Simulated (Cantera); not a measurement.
A Cantera script and its output.

```python
import numpy as np
import cantera as ct

gas = ct.Solution("gri30.yaml")
gas.TPX = 1425, 1000000, {'C2H6': 0.026, 'O2': 0.0014, 'N2': 1}
reactor = ct.IdealGasConstPressureReactor(gas, energy="off", clone=False)
net = ct.ReactorNet([reactor])
net.rtol, net.atol = 1e-08, 1e-18
show = ['C2H6', 'O2', 'NO', 'HO2', 'CH2', 'CH2CO', 'CH4']
times = np.geomspace(0.0001, 8, 9)

steps = ct.SolutionArray(gas, extra=["t"])
rows = []
print(f"{'t/s':>10s}{'T/K':>9s}{'P/Pa':>11s}" + "".join(f"{s:>11s}" for s in show))
for t in times:
    while net.time < t:
        t_next = net.step()
        steps.append(gas.state, t=t_next)
    rows.append([np.interp(t, steps.t, y) for y in (steps.T, steps.P, *steps(*show).X.T)])
    print(f"{t:10.3e}{rows[-1][0]:9.1f}{rows[-1][1]:11.4g}" + "".join(f"{x:11.3e}" for x in rows[-1][2:]))
rate = np.gradient(steps.T, steps.t)
print("integrator steps:", len(steps.t))
if steps.T.max() > steps.T[0] + 200:
    print(f"time of steepest temperature rise: {steps.t[rate.argmax()]:.4e} s")
gas.TPX = 1425, 1000000, {'C2H6': 0.026, 'O2': 0.0014, 'N2': 1}
gas.equilibrate("TP")
print(f"equilibrium (TP): T = {gas.T:.1f} K  " + "  ".join(f"{s} {gas[s].X[0]:.3e}" for s in show))
```

It prints:

```
       t/s      T/K       P/Pa       C2H6         O2         NO        HO2        CH2      CH2CO        CH4
 1.000e-04   1425.0      1e+06  1.719e-02  1.158e-03  2.079e-10  3.111e-06  2.854e-08  3.971e-05  1.168e-03
 4.101e-04   1425.0      1e+06  3.879e-03  4.359e-04  6.046e-10  1.058e-06  4.819e-08  2.650e-04  3.899e-03
 1.682e-03   1425.0      1e+06  1.908e-04  5.497e-05  6.614e-10  7.154e-08  9.855e-09  1.449e-04  5.450e-03
 6.897e-03   1425.0      1e+06  3.401e-05  6.465e-06  5.792e-10  4.474e-09  8.741e-10  1.528e-05  5.844e-03
 2.828e-02   1425.0      1e+06  1.652e-05  1.596e-07  4.481e-10  7.582e-11  4.089e-11  1.775e-07  6.134e-03
 1.160e-01   1425.0      1e+06  1.319e-05  3.266e-12  1.640e-10  1.354e-15  3.131e-11  8.574e-08  6.755e-03
 4.757e-01   1425.0      1e+06  1.218e-05  3.807e-18  4.253e-12  1.518e-20  3.098e-11  8.039e-08  8.481e-03
 1.951e+00   1425.0      1e+06  1.188e-05  3.391e-18  9.265e-14  1.092e-20  3.171e-11  7.302e-08  1.106e-02
 8.000e+00   1425.0      1e+06  1.206e-05  2.553e-18  9.135e-14  7.877e-21  3.171e-11  6.250e-08  1.182e-02
integrator steps: 1818
equilibrium (TP): T = 1425.0 K  C2H6 5.028e-06  O2 8.753e-27  NO 1.844e-16  HO2 7.280e-30  CH2 1.677e-11  CH2CO 6.175e-09  CH4 8.552e-03
```

Cantera simulation using GRI-Mech 3.0 (53 species, 325 reactions); the numbers are that mechanism's predictions, not measurements. GRI-Mech 3.0 stops at C3 and has no aromatics, soot or wall deposition, so with more carbon than oxygen in the feed, carbon stays in small species such as C2H2 where larger ones or solid carbon would form.
